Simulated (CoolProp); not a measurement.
The fluid at 298.15 K and 1.42 MPa (stagnation) flows isentropically through a choked orifice. The same conditions are run with several fluids, on thermodynamics alone (safety and materials aside).

The numbers come from the reference Helmholtz-energy equation of state of each fluid (CHF3 (R23): Penoncello 2003; nitrous oxide: Lemmon 2006; hydrogen chloride: Thol 2018; oxygen: Schmidt 1985; CF4 (R14): Platzer 1990) in CoolProp. The equations of Platzer and Polt are older, rougher fits.

```csv
fluid,throat to inlet pressure ratio,mass flux (kg/(m² s)),throat temperature (K)
CHF3 (R23),?,?,268.7
nitrous oxide,0.550,4130,?
hydrogen chloride,0.531,3890,249.6
oxygen,0.527,3520,?
CF4 (R14),0.573,?,274.2
```

Q: Fill in the missing entries.

A: 
- CHF3 (R23), throat to inlet pressure ratio: 0.569
- CHF3 (R23), mass flux (kg/(m² s)): 5150
- nitrous oxide, throat temperature (K): 259.6
- oxygen, throat temperature (K): 248.2
- CF4 (R14), mass flux (kg/(m² s)): 5550
